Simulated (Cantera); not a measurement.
**Premixed flame**

A freely propagating, adiabatic, planar premixed flame of 6.18 % C2H6, 19.7 % O2, 74.2 % N2, equivalence ratio 1.1, unburnt at 500 K and 1.00 bar; multicomponent+Soret transport, grid criteria slope 0.08 and curve 0.16, no radiation.

Model: GRI-Mech 3.0 (53 species, 325 reactions), integrated in Cantera. Burning velocities carry a grid error of a few per cent, more on coarse grids.

```json
[
 {"z (mm)": "-0.941", "T (K)": "500", "u (m/s)": "1.00", "x C2H6": "0.0618", "x O2": "0.196", "x H2O": "2.61e-5", "x OH": "<1e-8", "x H2": "0.000759", "x CH3": "<1e-8"},
 {"z (mm)": "-0.627", "T (K)": "502", "u (m/s)": "1.01", "x C2H6": "0.0617", "x O2": "0.196", "x H2O": "0.000340", "x OH": "<1e-8", "x H2": "0.00237", "x CH3": "<1e-8"},
 {"z (mm)": "-0.470", "T (K)": "509", "u (m/s)": "1.02", "x C2H6": "0.0615", "x O2": "0.195", "x H2O": "0.00128", "x OH": "<1e-8", "x H2": "0.00434", "x CH3": "1.40e-8"},
 {"z (mm)": "-0.314", "T (K)": "563", "u (m/s)": "1.14", "x C2H6": "0.0606", "x O2": "0.190", "x H2O": "0.00738", "x OH": "3.20e-8", "x H2": "0.00862", "x CH3": "5.20e-7"},
 {"z (mm)": "-0.157", "T (K)": "962", "u (m/s)": "2.00", "x C2H6": "0.0446", "x O2": "0.153", "x H2O": "0.0440", "x OH": "2.35e-5", "x H2": "0.0183", "x CH3": "0.000309"},
 {"z (mm)": "-0.0784", "T (K)": "1395", "u (m/s)": "2.97", "x C2H6": "0.0193", "x O2": "0.108", "x H2O": "0.0827", "x OH": "0.000246", "x H2": "0.0250", "x CH3": "0.00273"},
 {"z (mm)": "0", "T (K)": "1795", "u (m/s)": "3.91", "x C2H6": "0.00125", "x O2": "0.0589", "x H2O": "0.121", "x OH": "0.00227", "x H2": "0.0271", "x CH3": "0.00275"},
 {"z (mm)": "0.0784", "T (K)": "1960", "u (m/s)": "4.28", "x C2H6": "4.28e-6", "x O2": "0.0304", "x H2O": "0.139", "x OH": "0.00627", "x H2": "0.0221", "x CH3": "0.000265"},
 {"z (mm)": "0.157", "T (K)": "2004", "u (m/s)": "4.36", "x C2H6": "<1e-8", "x O2": "0.0198", "x H2O": "0.143", "x OH": "0.00841", "x H2": "0.0190", "x CH3": "1.31e-5"},
 {"z (mm)": "0.314", "T (K)": "2047", "u (m/s)": "4.43", "x C2H6": "<1e-8", "x O2": "0.0142", "x H2O": "0.143", "x OH": "0.00919", "x H2": "0.0184", "x CH3": "3.43e-8"},
 {"z (mm)": "0.627", "T (K)": "2100", "u (m/s)": "4.52", "x C2H6": "<1e-8", "x O2": "0.0117", "x H2O": "0.145", "x OH": "0.00901", "x H2": "0.0182", "x CH3": "<1e-8"},
 {"z (mm)": "1.25", "T (K)": "2166", "u (m/s)": "4.65", "x C2H6": "<1e-8", "x O2": "0.00946", "x H2O": "0.149", "x OH": "0.00836", "x H2": "0.0169", "x CH3": "<1e-8"},
 {"z (mm)": "2.51", "T (K)": "2236", "u (m/s)": "4.77", "x C2H6": "<1e-8", "x O2": "0.00699", "x H2O": "0.154", "x OH": "0.00724", "x H2": "0.0151", "x CH3": "<1e-8"}
]
```
x: mole fraction of selected species; z is measured from the peak of heat release.

The laminar burning velocity is 100.0 cm/s. The thermal thickness is 0.314 mm and the peak x(OH) is 0.00920. The peak x(H2) comes out as 0.0275, the peak x(CH3) is 0.00393 and the grid points is 144.
